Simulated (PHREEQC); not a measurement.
PHREEQC input (ion-association model, phreeqc.dat):

```
SOLUTION 1
  temp 85
  units mmol/kgw
  pH 7 charge
  N(5) 5.6
  Si 0.0011
  P 0.053
  K 0.053
END
```

Output (species under 1e-08 mol/kgw left out):

```
Initial solution 1.

-----------------------------Solution composition------------------------------

	Elements           Molality       Moles

	K                 5.300e-05   5.300e-05
	N(5)              5.600e-03   5.600e-03
	P                 5.300e-05   5.300e-05
	Si                1.100e-06   1.100e-06

----------------------------Description of solution----------------------------

                                       pH  =   2.289      Charge balance
                                       pe  =   4.000
    Specific Conductance (µS/cm,  85°C)  = 5907
                        Density (g/cm³)  =   0.96878
                               Volume (L)  =   1.03259
                        Activity of water  =   1.000
                 Ionic strength (mol/kgw)  =   5.624e-03
                       Mass of water (kg)  =   1.000e+00
                 Total alkalinity (eq/kg)  =  -5.600e-03
                       Temperature (°C)  =  85.00
                  Electrical balance (eq)  =  -1.994e-19
 Percent error, 100*(Cat-|An|)/(Cat+|An|)  =  -0.00
                               Iterations  =  11
                                  Total H  = 1.110181e+02
                                  Total O  = 5.552323e+01

----------------------------Distribution of species----------------------------

                                               Log       Log       Log    mole V
   Species          Molality    Activity  Molality  Activity     Gamma  cm³/mol

   H+              5.571e-03   5.136e-03    -2.254    -2.289    -0.035      0.00
   H2O             5.551e+01   9.998e-01     1.744    -0.000     0.000     18.60
K             5.300e-05
   K+              5.300e-05   4.837e-05    -4.276    -4.315    -0.040     10.02
N(5)          5.600e-03
   NO3-            5.600e-03   5.104e-03    -2.252    -2.292    -0.040     32.26
P             5.300e-05
   H3PO4           2.949e-05   2.953e-05    -4.530    -4.530     0.001     49.16
   H2PO4-          2.351e-05   2.153e-05    -4.629    -4.667    -0.038     31.15
Si            1.100e-06
   H4SiO4          1.100e-06   1.101e-06    -5.959    -5.958     0.001     49.23

------------------------------Saturation indices-------------------------------

  Phase               SI** log IAP   log K(358 K,   1 atm)

  Chalcedony       -2.99     -5.96   -2.97  SiO2
  H2(g)           -12.82    -15.94   -3.12  H2
  H2O(g)           -0.25     -0.00    0.25  H2O
  O2(g)           -41.26    -44.37   -3.11  O2
  Quartz           -2.71     -5.96   -3.24  SiO2
  SiO2(a)          -3.66     -5.96   -2.30  SiO2

**For a gas, SI = log10(fugacity). Fugacity = pressure * phi / 1 atm.
  For ideal gases, phi = 1.
```

No solid was allowed to form. Away from 25 °C the constants follow the database's enthalpies or fits; those with neither stay at their 25 °C values. Rows of some solids may be left out of the saturation table. The pe isn't typed and stays at its default of 4, so the indices of metals, sulfur and redox gases mean little. Solids whose constants lack an enthalpy keep their 25 °C log K in the table.
